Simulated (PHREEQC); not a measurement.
Predominance of Fe at 10 °C: total Fe 2e-05 mol/kgw, in an inert sodium salt; pH is set by adding NaOH or an inert acid, and the ionic strength runs from 0.10 to 0.60 mol/kgw over the map. No CO2 enters from the air. The second axis is log10 of total P in mol/kgw; Fe is present as Fe(3), under 0.21 atm of O2. The run lets Hematite, Strengite precipitate or redissolve, and no other solid.  Each point names the form that holds most of the Fe.

Model: ion-association model, wateq4f.dat, run in PHREEQC.

```
log total P | pH from 1 to 13 in steps of 1
  -1.2 | b b d a a a a a a a a a a
  -1.7 | b b d a a a a a a a a a a
  -2.2 | b b a a a a a a a a a a a
  -2.7 | b b a a a a a a a a a a a
  -3.2 | b a a a a a a a a a a a a
  -3.7 | b a a a a a a a a a a a a
  -4.2 | c a a a a a a a a a a a a
  -4.7 | c a a a a a a a a a a a a
  -5.2 | c a a a a a a a a a a a a
  -5.7 | c a a a a a a a a a a a a
  -6.2 | c a a a a a a a a a a a a
  -6.7 | c a a a a a a a a a a a a
  -7.2 | c a a a a a a a a a a a a
```

Key: a = Hematite (solid), b = FeH2PO4+2, c = Fe+3, d = Strengite (solid).

Phases and species missing from the database can't appear, and slow reactions may keep a real system off this map. H3PO4, which wateq4f.dat lacks, is added to it with the constant of phreeqc.dat. At this temperature some constants are extrapolated from 25 °C, and those without enthalpy data are left unchanged.
